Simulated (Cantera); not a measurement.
Cantera with NASA thermochemical tables; ideal gases at 1 bar, condensed phases pure. Values are per mole of reaction as written; species without (g) are pure solids or liquids, kept so even where they would boil at 1 bar.

Problem. Between 673 and 798 K, where is each reaction favourable under standard conditions?
- 2 HgO + N(g) ⇌ NO2(g) + 2 Hg(g)
- 2 HgO + N(g) ⇌ 2 Hg + NO2(g)

Solution. 
- 2 HgO + N(g) ⇌ NO2(g) + 2 Hg(g): ΔG° is -327 kJ at 673 K and -360 kJ at 798 K; it stays negative (K > 1). ΔH° is -154 kJ and ΔS° 259 J/K at 798 K.
- 2 HgO + N(g) ⇌ 2 Hg + NO2(g): ΔG° is -319 kJ at 673 K and -329 kJ at 798 K; it stays negative (K > 1). ΔH° is -270 kJ and ΔS° 74 J/K at 798 K.
